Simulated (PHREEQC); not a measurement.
1.4 g of hydrous ferric oxide (600 m²/g; 0.2 weak and 0.005 strong sites per Fe, Dzombak-Morel constants, diffuse double layer) in 1 kg of water with 0.05 mol/kgw of an inert sodium salt and 0.00013 mol/kgw CdCl2, at 25 °C; the pH is set by adding NaOH or the inert anion's acid. Oxygen alone is held at its pressure in air (log pO2 = -0.68). The system is closed to CO2. No solid was allowed to form.

Base run: PHREEQC, ion-association model, wateq4f.dat. Each further column changes one thing. The table gives surface charge σ (C/m²).

| pH | base | background salt from 0.05 to 0.005 mol/kgw | oxide from 1.4 to 7 g/kgw | 0.01 mol/kgw CuCl2 added |
|---|---|---|---|---|
| 3 | 0.358 | 0.312 | 0.359 | 0.362 |
| 4.12 | 0.283 | 0.179 | 0.287 | 0.308 |
| 4.88 | 0.195 | 0.104 | 0.199 | 0.292 |
| 6 | 0.091 | 0.040 | 0.091 | 0.338 |
| 7.12 | 0.032 | 0.012 | 0.030 | 0.298 |
| 7.88 | 0.008 | 0.003 | 0.006 | 0.217 |
| 9 | -0.023 | -0.009 | -0.026 | 0.082 |

The oxide is taken as insoluble; below pH 4 it would dissolve. In at least one series the solution becomes supersaturated in solids that the run did not let form, among them Cu(OH)2, Atacamite. The database's constant for dissolved Cu(OH)2 is higher than later reviews accept.
